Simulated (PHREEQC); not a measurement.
PHREEQC input (Pitzer model, pitzer.dat):

```
SOLUTION 1
  temp 25
  units mol/kgw
  pH 7 charge
  Cl 0.48
  K 0.48
  C(4) 0.03
  Na 0.03
  Si 4.8e-05
END
```

Output (species under 1e-12 mol/kgw left out):

```
Initial solution 1.

-----------------------------Solution composition------------------------------

	Elements           Molality       Moles

	C(4)              3.000e-02   3.000e-02
	Cl                4.800e-01   4.800e-01
	K                 4.800e-01   4.800e-01
	Na                3.000e-02   3.000e-02
	Si                4.800e-05   4.800e-05

----------------------------Description of solution----------------------------

                                       pH  =   7.945      Charge balance
                                       pe  =   4.000
    Specific Conductance (µS/cm,  25°C)  = 52975
                        Density (g/cm³)  =   1.02065
                               Volume (L)  =   1.01729
                        Activity of water  =   0.984
                 Ionic strength (mol/kgw)  =   5.105e-01
                       Mass of water (kg)  =   1.000e+00
                 Total alkalinity (eq/kg)  =   3.000e-02
                       Total CO2 (mol/kg)  =   3.000e-02
                       Temperature (°C)  =  25.00
                  Electrical balance (eq)  =   3.493e-12
 Percent error, 100*(Cat-|An|)/(Cat+|An|)  =   0.00
                               Iterations  =  13
                         Gamma iterations  =   4
                      Osmotic coefficient  =   0.90127
                         Density of water  =   0.99704
                                  Total H  = 1.110417e+02
                                  Total O  = 5.559595e+01

----------------------------Distribution of species----------------------------

                                                    MacInnes  MacInnes
                                MacInnes       Log       Log       Log    mole V
   Species          Molality    Activity  Molality  Activity     Gamma  cm³/mol

   OH-             1.262e-06   8.763e-07    -5.899    -6.057    -0.158     -2.91
   H+              1.503e-08   1.136e-08    -7.823    -7.945    -0.121      0.00
   H2O             5.551e+01   9.836e-01     1.744    -0.007     0.000     18.07
C(4)          3.000e-02
   HCO3-           2.907e-02   1.925e-02    -1.537    -1.716    -0.179     26.23
   CO2             4.646e-04   4.880e-04    -3.333    -3.312     0.021     34.43
   CO3-2           4.622e-04   7.758e-05    -3.335    -4.110    -0.775     -0.89
Cl            4.800e-01
   Cl-             4.800e-01   3.110e-01    -0.319    -0.507    -0.188     18.70
K             4.800e-01
   K+              4.800e-01   3.117e-01    -0.319    -0.506    -0.188      9.57
Na            3.000e-02
   Na+             3.000e-02   2.035e-02    -1.523    -1.692    -0.169     -0.62
Si            4.800e-05
   H4SiO4          4.688e-05   4.824e-05    -4.329    -4.317     0.012     52.08
   H3SiO4-         1.116e-06   6.261e-07    -5.952    -6.203    -0.251     28.62
   H2SiO4-2        4.594e-11   3.749e-12   -10.338   -11.426    -1.088     (0)

------------------------------Saturation indices-------------------------------

  Phase               SI** log IAP   log K(298 K,   1 atm)

  Chalcedony       -0.75     -4.30   -3.55  SiO2
  CO2(g)           -1.84     -3.31   -1.47  CO2
  H2O(g)           -1.51     -0.01    1.50  H2O
  Halite           -3.78     -2.20    1.58  NaCl
  Kalicinite       -2.62    -12.56   -9.94  KHCO3
  Nahcolite        -3.00    -13.75  -10.74  NaHCO3
  Natron           -6.74     -7.57   -0.82  Na2CO3:10H2O
  Quartz           -0.32     -4.30   -3.98  SiO2
  SiO2(a)          -1.64     -4.30   -2.66  SiO2
  Sylvite          -1.91     -1.01    0.90  KCl
  Trona            -9.87    -21.25  -11.38  Na3H(CO3)2:2H2O

**For a gas, SI = log10(fugacity). Fugacity = pressure * phi / 1 atm.
  For ideal gases, phi = 1.
```

Precipitation was switched off in this run. Rows of some solids may be left out of the saturation table. The pe isn't typed and stays at its default of 4, so the indices of metals, sulfur and redox gases mean little.
